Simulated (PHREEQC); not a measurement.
Part of a PHREEQC output (ion-association model, phreeqc.dat) (species under 1e-09 mol/kgw left out):

```
Initial solution 1.

-----------------------------Solution composition------------------------------

	Elements           Molality       Moles

	C(4)              8.900e-03   8.900e-03
	Li                1.780e-02   1.780e-02

----------------------------Description of solution----------------------------

                                       pH  =  11.090      Charge balance
                                       pe  =   4.000
    Specific Conductance (µS/cm,  20°C)  = 1559
                        Density (g/cm³)  =   0.99892
                               Volume (L)  =   1.00176
                        Activity of water  =   1.000
                 Ionic strength (mol/kgw)  =   2.571e-02
                       Mass of water (kg)  =   1.000e+00
                 Total alkalinity (eq/kg)  =   1.780e-02
                       Total CO2 (mol/kg)  =   8.900e-03
                       Temperature (°C)  =  20.00
                  Electrical balance (eq)  =  -1.530e-12
 Percent error, 100*(Cat-|An|)/(Cat+|An|)  =  -0.00
                               Iterations  =   8
                                  Total H  = 1.110144e+02
                                  Total O  = 5.553390e+01

----------------------------Distribution of species----------------------------

                                               Log       Log       Log    mole V
   Species          Molality    Activity  Molality  Activity     Gamma  cm³/mol

   OH-             9.864e-04   8.425e-04    -3.006    -3.074    -0.069     -4.19
   H2O             5.551e+01   9.995e-01     1.744    -0.000     0.000     18.05
C(4)          8.900e-03
   CO3-2           7.914e-03   4.423e-03    -2.102    -2.354    -0.253     -5.26
   HCO3-           9.864e-04   8.529e-04    -3.006    -3.069    -0.063     24.45
   CO2             1.660e-08   1.670e-08    -7.780    -7.777     0.003     34.19
Li            1.780e-02
   Li+             1.780e-02   1.544e-02    -1.750    -1.811    -0.062     -1.15

------------------------------Saturation indices-------------------------------

  Phase               SI** log IAP   log K(293 K,   1 atm)

  CO2(g)           -6.37     -7.78   -1.41  CO2
  H2(g)           -30.22    -33.31   -3.09  H2
  H2O(g)           -1.63     -0.00    1.63  H2O
  O2(g)           -24.55    -27.40   -2.85  O2

**For a gas, SI = log10(fugacity). Fugacity = pressure * phi / 1 atm.
  For ideal gases, phi = 1.
```

What share of the C does its main species hold, and what mean charge does dissolved C carry?

CO3-2 holds 89 % of the C; over all its species the charge per C is -1.89.

This is a speciation only: nothing precipitates in the calculation. Species that the database lacks are ignored. Rows of some solids may be left out of the saturation table. The pe isn't typed and stays at its default of 4, so the indices of metals, sulfur and redox gases mean little.
